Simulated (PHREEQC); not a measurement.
PHREEQC input (ion-association model, phreeqc.dat):

```
SOLUTION 1
  temp 15
  units mol/kgw
  pH 7 charge
  S(6) 0.18
  Na 0.18036
  P 0.00018
  Cl 0.122
  K 0.002
END
```

Output (species under 1e-08 mol/kgw left out):

```
Initial solution 1.

-----------------------------Solution composition------------------------------

	Elements           Molality       Moles

	Cl                1.220e-01   1.220e-01
	K                 2.000e-03   2.000e-03
	Na                1.804e-01   1.804e-01
	P                 1.800e-04   1.800e-04
	S(6)              1.800e-01   1.800e-01

----------------------------Description of solution----------------------------

                                       pH  =   0.885      Charge balance
                                       pe  =   4.000
    Specific Conductance (µS/cm,  15°C)  = 51092
                        Density (g/cm³)  =   1.01707
                               Volume (L)  =   1.00894
                        Activity of water  =   0.989
                 Ionic strength (mol/kgw)  =   3.828e-01
                       Mass of water (kg)  =   1.000e+00
                 Total alkalinity (eq/kg)  =  -2.998e-01
                       Temperature (°C)  =  15.00
                  Electrical balance (eq)  =   9.714e-17
 Percent error, 100*(Cat-|An|)/(Cat+|An|)  =   0.00
                               Iterations  =  11
                                  Total H  = 1.113126e+02
                                  Total O  = 5.622694e+01

----------------------------Distribution of species----------------------------

                                               Log       Log       Log    mole V
   Species          Molality    Activity  Molality  Activity     Gamma  cm³/mol

   H+              1.679e-01   1.303e-01    -0.775    -0.885    -0.110      0.00
   H2O             5.551e+01   9.890e-01     1.744    -0.005     0.000     18.03
Cl            1.220e-01
   Cl-             1.220e-01   8.201e-02    -0.914    -1.086    -0.172     18.18
K             2.000e-03
   K+              1.902e-03   1.268e-03    -2.721    -2.897    -0.176      9.11
   KSO4-           9.846e-05   6.997e-05    -4.007    -4.155    -0.148     34.28
Na            1.804e-01
   Na+             1.726e-01   1.254e-01    -0.763    -0.902    -0.139     -1.28
   NaSO4-          7.792e-03   5.537e-03    -2.108    -2.257    -0.148     19.23
P             1.800e-04
   H3PO4           1.650e-04   1.803e-04    -3.782    -3.744     0.038     46.78
   H2PO4-          1.495e-05   1.063e-05    -4.825    -4.974    -0.148     34.30
S(6)          1.800e-01
   HSO4-           1.317e-01   9.673e-02    -0.880    -1.014    -0.134     39.94
   SO4-2           4.037e-02   9.407e-03    -1.394    -2.027    -0.633     14.91
   NaSO4-          7.792e-03   5.537e-03    -2.108    -2.257    -0.148     19.23
   KSO4-           9.846e-05   6.997e-05    -4.007    -4.155    -0.148     34.28

------------------------------Saturation indices-------------------------------

  Phase               SI** log IAP   log K(288 K,   1 atm)

  H2(g)            -9.80    -12.88   -3.07  H2
  H2O(g)           -1.77     -0.00    1.77  H2O
  Halite           -3.55     -1.99    1.56  NaCl
  O2(g)           -67.17    -69.98   -2.81  O2
  Sylvite          -4.83     -3.98    0.85  KCl

**For a gas, SI = log10(fugacity). Fugacity = pressure * phi / 1 atm.
  For ideal gases, phi = 1.
```

No solid was allowed to form. Rows of some solids may be left out of the saturation table. The pe isn't typed and stays at its default of 4, so the indices of metals, sulfur and redox gases mean little. Solids whose constants lack an enthalpy keep their 25 °C log K in the table.
